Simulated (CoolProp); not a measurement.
The fluid at 333.05 K and 1.55 MPa flows at 5.8 m/s in a round tube of 12.7 mm bore and 45 µm roughness, fully developed (64/Re and Nu = 3.66 if laminar; Colebrook and Gnielinski if turbulent). The same conditions are run with several fluids, on thermodynamics alone (safety and materials aside).

Computed with CoolProp (reference Helmholtz-energy equation of state of each fluid (R507A: Lemmon 2003; sulfur hexafluoride: Guder 2009; R125: Lemmon 2005; oxygen: Schmidt 1985; CHF3 (R23): Penoncello 2003)). Blends and air are pseudo-pure fits.

| fluid | Reynolds number | Darcy friction factor | pressure drop (Pa/m) | heat-transfer coefficient (W/(m² K)) | mass flow (kg/h) |
|---|---|---|---|---|---|
| R507A | 348000 | 0.0278 | 2530 | 1630 | 182 |
| sulfur hexafluoride | 396000 | 0.0277 | 3450 | 1630 | 249 |
| R125 | 400000 | 0.0277 | 3010 | 1770 | 217 |
| oxygen | 58300 | 0.0294 | 700 | 418 | 47.6 |
| CHF3 (R23) | 188000 | 0.0281 | 1590 | 823 | 113 |

Above 300 K oxygen's equation is extrapolated.

Transport values come from each fluid's own correlations.
